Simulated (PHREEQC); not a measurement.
Part of a PHREEQC output (ion-association model, wateq4f.dat) (species under 1e-09 mol/kgw left out):

```
Initial solution 1.

-----------------------------Solution composition------------------------------

	Elements           Molality       Moles

	Cu(2)             1.500e-02   1.500e-02
	F                 5.700e-05   5.700e-05
	Na                5.700e-05   5.700e-05
	S(6)              1.500e-02   1.500e-02

----------------------------Description of solution----------------------------

                                       pH  =   4.423      Charge balance
                                       pe  =   4.000
                        Activity of water  =   1.000
                 Ionic strength (mol/kgw)  =   3.825e-02
                       Mass of water (kg)  =   1.000e+00
                 Total alkalinity (eq/kg)  =   5.109e-14
                       Temperature (°C)  =  66.00
                  Electrical balance (eq)  =   5.466e-13
 Percent error, 100*(Cat-|An|)/(Cat+|An|)  =   0.00
                               Iterations  =   7
                                  Total H  = 1.110126e+02
                                  Total O  = 5.556632e+01

----------------------------Distribution of species----------------------------

                                               Log       Log       Log    mole V
   Species          Molality    Activity  Molality  Activity     Gamma  cm³/mol

   H+              4.417e-05   3.777e-05    -4.355    -4.423    -0.068      0.00
   OH-             4.102e-09   3.350e-09    -8.387    -8.475    -0.088     (0)
   H2O             5.551e+01   9.996e-01     1.744    -0.000     0.000     18.38
Cu(2)         1.500e-02
   Cu+2            9.484e-03   4.640e-03    -2.023    -2.333    -0.310     (0)
   CuSO4           5.406e-03   5.454e-03    -2.267    -2.263     0.004     (0)
   Cu2(OH)2+2      5.130e-05   2.364e-05    -4.290    -4.626    -0.337     (0)
   CuF+            5.451e-06   4.491e-06    -5.263    -5.348    -0.084     (0)
   CuOH+           1.496e-06   1.228e-06    -5.825    -5.911    -0.086     (0)
   Cu(OH)2         6.730e-08   6.790e-08    -7.172    -7.168     0.004     (0)
F             5.700e-05
   F-              4.680e-05   3.822e-05    -4.330    -4.418    -0.088     (0)
   CuF+            5.451e-06   4.491e-06    -5.263    -5.348    -0.084     (0)
   HF              4.744e-06   4.786e-06    -5.324    -5.320     0.004     (0)
Na            5.700e-05
   Na+             5.544e-05   4.582e-05    -4.256    -4.339    -0.083     (0)
   NaSO4-          1.557e-06   1.295e-06    -5.808    -5.888    -0.080     (0)
S(6)          1.500e-02
   SO4-2           9.537e-03   4.488e-03    -2.021    -2.348    -0.327     (0)
   CuSO4           5.406e-03   5.454e-03    -2.267    -2.263     0.004     (0)
   HSO4-           5.532e-05   4.564e-05    -4.257    -4.341    -0.084     (0)
   NaSO4-          1.557e-06   1.295e-06    -5.808    -5.888    -0.080     (0)

------------------------------Saturation indices-------------------------------

  Phase               SI** log IAP   log K(339 K,   1 atm)

  Antlerite         0.05      8.34    8.29  Cu3(OH)4SO4
  Brochantite      -0.49     14.85   15.34  Cu4(OH)6SO4
  Chalcanthite     -2.17     -4.68   -2.51  CuSO4:5H2O
  Cu(OH)2          -0.78      6.51    7.29  Cu(OH)2
  CuF2             -9.37    -11.17   -1.80  CuF2
  CuF2:2H2O        -6.30    -11.17   -4.87  CuF2:2H2O
  CuOCuSO4         -6.55      1.83    8.38  CuO:CuSO4
  CuSO4            -6.08     -4.68    1.40  CuSO4
  H2(g)           -16.85    -20.15   -3.31  H2
  H2O(g)           -0.58     -0.00    0.58  H2O
  Langite           1.57     14.85   13.28  Cu4(OH)6SO4:H2O
  Mirabilite      -11.60    -11.03    0.57  Na2SO4:10H2O
  O2(g)           -37.36    -40.45   -3.08  O2
  Tenorite          0.24      6.51    6.27  CuO
  Thenardite      -10.80    -11.03   -0.23  Na2SO4

**For a gas, SI = log10(fugacity). Fugacity = pressure * phi / 1 atm.
  For ideal gases, phi = 1.
```

### Question
What share of the F does its main species hold, and what mean charge does dissolved F carry?

### Answer
F- holds 82 % of the F; over all its species the charge per F is -0.73.

This is a speciation only: nothing precipitates in the calculation. Examples of supersaturated solids here: Tenorite (slow to form). Others may be too. Constants without temperature data keep their 25 °C values here. Rows of some solids may be left out of the saturation table. The pe isn't typed and stays at its default of 4, so the indices of metals, sulfur and redox gases mean little. Solids whose constants lack an enthalpy keep their 25 °C log K in the table.
